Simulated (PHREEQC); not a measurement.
## Spent oxide etchant: speciation

Make-up at 25 °C: 0.0013 mol/kgw HF and 0.056 mol/kgw (NH4)2SiF6. Closed to the air; pH follows from the charge balance.

The numbers come from PHREEQC with the ion-association model, phreeqc.dat.

**Question.** Give the saturation index SI = log(IAP/K) of Quartz (SiO2), Chalcedony (SiO2), SiO2(a) (SiO2), before anything precipitates. Which could form?

**Answer.** Quartz +0.75; Chalcedony +0.32; SiO2(a) -0.52. Supersaturated: Quartz, Chalcedony. (pH 3.01.)

SiF6-2 is the database's only silicon fluoride.

A positive SI says that a solid can form, not how fast.
